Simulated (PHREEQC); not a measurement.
PHREEQC input (ion-association model, phreeqc.dat):

```
SOLUTION 1
  temp 20
  units mol/kgw
  pH 7 charge
  F 0.00311
  K 0.00011
  Si 0.00048
  P 0.29
  Na 0.04
END
```

Output:

```
Initial solution 1.

-----------------------------Solution composition------------------------------

	Elements           Molality       Moles

	F                 3.110e-03   3.110e-03
	K                 1.100e-04   1.100e-04
	Na                4.000e-02   4.000e-02
	P                 2.900e-01   2.900e-01
	Si                4.800e-04   4.800e-04

----------------------------Description of solution----------------------------

                                       pH  =   1.564      Charge balance
                                       pe  =   4.000
    Specific Conductance (µS/cm,  20°C)  = 11879
                        Density (g/cm³)  =   1.01471
                               Volume (L)  =   1.01448
                        Activity of water  =   0.994
                 Ionic strength (mol/kgw)  =   7.274e-02
                       Mass of water (kg)  =   1.000e+00
                 Total alkalinity (eq/kg)  =  -2.530e-01
                       Temperature (°C)  =  20.00
                  Electrical balance (eq)  =   2.941e-12
 Percent error, 100*(Cat-|An|)/(Cat+|An|)  =   0.00
                               Iterations  =  13
                                  Total H  = 1.118465e+02
                                  Total O  = 5.666773e+01

----------------------------Distribution of species----------------------------

                                               Log       Log       Log    mole V
   Species          Molality    Activity  Molality  Activity     Gamma  cm³/mol

   H+              3.253e-02   2.731e-02    -1.488    -1.564    -0.076      0.00
   OH-             3.167e-13   2.491e-13   -12.499   -12.604    -0.104     -4.04
   H2O             5.551e+01   9.938e-01     1.744    -0.003     0.000     18.05
F             3.110e-03
   HF              2.417e-03   2.458e-03    -2.617    -2.609     0.007     12.26
   SiF6-2          1.012e-04   4.233e-05    -3.995    -4.373    -0.378     43.09
   F-              8.339e-05   6.561e-05    -4.079    -4.183    -0.104     -1.17
   NaF             1.195e-06   1.215e-06    -5.923    -5.915     0.007      7.06
   HF2-            7.408e-07   5.933e-07    -6.130    -6.227    -0.096     22.02
H(0)          1.092e-14
   H2              5.461e-15   5.553e-15   -14.263   -14.255     0.007     28.61
K             1.100e-04
   K+              1.100e-04   8.676e-05    -3.959    -4.062    -0.103      9.03
   KHPO4-          2.705e-11   2.187e-11   -10.568   -10.660    -0.092     38.78
Na            4.000e-02
   Na+             4.000e-02   3.219e-02    -1.398    -1.492    -0.094     -1.43
   NaF             1.195e-06   1.215e-06    -5.923    -5.915     0.007      7.06
   NaHPO4-         1.004e-08   8.114e-09    -7.998    -8.091    -0.092     38.51
   NaOH            7.887e-25   8.020e-25   -24.103   -24.096     0.007     (0)
O(0)          0.000e+00
   O2              0.000e+00   0.000e+00   -65.523   -65.516     0.007     29.98
P             2.900e-01
   H3PO4           2.177e-01   2.213e-01    -0.662    -0.655     0.007     47.12
   H2PO4-          7.235e-02   5.849e-02    -1.141    -1.233    -0.092     33.61
   HPO4-2          3.089e-07   1.293e-07    -6.510    -6.889    -0.378      7.71
   NaHPO4-         1.004e-08   8.114e-09    -7.998    -8.091    -0.092     38.51
   KHPO4-          2.705e-11   2.187e-11   -10.568   -10.660    -0.092     38.78
   PO4-3           1.556e-17   1.928e-18   -16.808   -17.715    -0.907    -20.95
Si            4.800e-04
   H4SiO4          3.788e-04   3.852e-04    -3.422    -3.414     0.007     52.53
   SiF6-2          1.012e-04   4.233e-05    -3.995    -4.373    -0.378     43.09
   H3SiO4-         2.192e-12   1.738e-12   -11.659   -11.760    -0.101     28.05
   H2SiO4-2        7.246e-24   3.096e-24   -23.140   -23.509    -0.369     (0)

------------------------------Saturation indices-------------------------------

  Phase               SI** log IAP   log K(293 K,   1 atm)

  Chalcedony        0.20     -3.41   -3.61  SiO2
  H2(g)           -11.17    -14.26   -3.09  H2
  H2O(g)           -1.64     -0.00    1.63  H2O
  O2(g)           -62.66    -65.52   -2.85  O2
  Quartz            0.65     -3.41   -4.06  SiO2
  SiO2(a)          -0.66     -3.41   -2.75  SiO2

**For a gas, SI = log10(fugacity). Fugacity = pressure * phi / 1 atm.
  For ideal gases, phi = 1.
```

Precipitation was switched off in this run. Examples of supersaturated solids here: Quartz (slow to form), Chalcedony (slow to form). Others may be too. Species that the database lacks are ignored. SiF6-2 is the database's only silicon fluoride. Rows of some solids may be left out of the saturation table. The pe isn't typed and stays at its default of 4, so the indices of metals, sulfur and redox gases mean little.
